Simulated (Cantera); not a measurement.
Input (Python, Cantera):

```python
import numpy as np
import cantera as ct

gas = ct.Solution("gri30.yaml")
gas.TPX = 1225, 280000, {'C2H6': 0.0034, 'O2': 0.024, 'N2': 1}
inlet = ct.Reservoir(gas, clone=True)

reactor = ct.IdealGasConstPressureReactor(gas, energy="off", clone=False)
exhaust = ct.Reservoir(gas, clone=True)
tau = [0.44, 0.26, 0.16, 0.094, 0.056, 0.034, 0.02, 0.012, 0.0071, 0.0043, 0.0025][0]
for a, b in ((inlet, reactor), (reactor, exhaust)):
    ct.MassFlowController(a, b, mdot=lambda t: reactor.mass / tau)
net = ct.ReactorNet([reactor])
show = ['C2H6', 'O2', 'CH2CO', 'N2O', 'CO2']

rows = []
print(f"{'tau/s':>10s}{'T/K':>9s}" + "".join(f"{s:>11s}" for s in show))
for tau in [0.44, 0.26, 0.16, 0.094, 0.056, 0.034, 0.02, 0.012, 0.0071, 0.0043, 0.0025]:
    net.initial_time = 0.0
    net.advance(30 * tau)
    before = gas.X
    net.advance(40 * tau)
    drift = np.max(np.abs(gas.X - before) / (gas.X + 1e-9))
    rows.append([gas.T, *gas[show].X, drift])
    print(f"{tau:10.3e}{gas.T:9.1f}" + "".join(f"{x:11.3e}" for x in gas[show].X))
```

Output:

```
     tau/s      T/K       C2H6         O2      CH2CO        N2O        CO2
 4.400e-01   1225.0  2.493e-06  1.188e-02  2.881e-06  1.422e-06  6.408e-03
 2.600e-01   1225.0  3.518e-06  1.193e-02  3.922e-06  1.317e-06  6.324e-03
 1.600e-01   1225.0  4.808e-06  1.199e-02  5.147e-06  1.182e-06  6.218e-03
 9.400e-02   1225.0  6.754e-06  1.208e-02  6.842e-06  1.012e-06  6.060e-03
 5.600e-02   1225.0  9.435e-06  1.221e-02  8.936e-06  8.391e-07  5.852e-03
 3.400e-02   1225.0  1.316e-05  1.237e-02  1.151e-05  6.756e-07  5.581e-03
 2.000e-02   1225.0  1.916e-05  1.262e-02  1.517e-05  5.115e-07  5.190e-03
 1.200e-02   1225.0  2.866e-05  1.296e-02  2.029e-05  3.669e-07  4.671e-03
 7.100e-03   1225.0  4.669e-05  1.350e-02  2.907e-05  2.349e-07  3.920e-03
 4.300e-03   1225.0  8.372e-05  1.435e-02  4.554e-05  1.306e-07  2.923e-03
 2.500e-03   1225.0  1.791e-04  1.582e-02  8.136e-05  5.675e-08  1.682e-03
```

Detailed kinetics in Cantera: GRI-Mech 3.0 (53 species, 325 reactions).
